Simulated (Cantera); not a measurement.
Standard-state values (1 bar) from the NASA 1993 polynomials, evaluated with Cantera. Values are per mole of reaction as written; species without (g) are pure solids or liquids, kept so even where they would boil at 1 bar.

3 Ti₄O₇ ⇌ O(g) + 4 Ti₃O₅

```
T (K)  ΔH° (kJ)  ΔS° (J/K)  ΔG° (kJ)  log10 K
-----  --------  ---------  --------  -------
2275          ?          ?         ?        ?
2325      695.6      185.8     263.6    -5.92
2375      695.0      185.5     254.3    -5.59
2425          ?          ?         ?        ?
2475          ?          ?         ?        ?
2525      693.1      184.8     226.6    -4.69
2575      692.5      184.5     217.3    -4.41
```

Task: What belongs in the gaps?

Result: 
- 2275, ΔH° (kJ): 696.3
- 2275, ΔS° (J/K): 186.1
- 2275, ΔG° (kJ): 272.9
- 2275, log10 K: -6.27
- 2425, ΔH° (kJ): 694.4
- 2425, ΔS° (J/K): 185.3
- 2425, ΔG° (kJ): 245.1
- 2425, log10 K: -5.28
- 2475, ΔH° (kJ): 693.7
- 2475, ΔS° (J/K): 185.0
- 2475, ΔG° (kJ): 235.8
- 2475, log10 K: -4.98
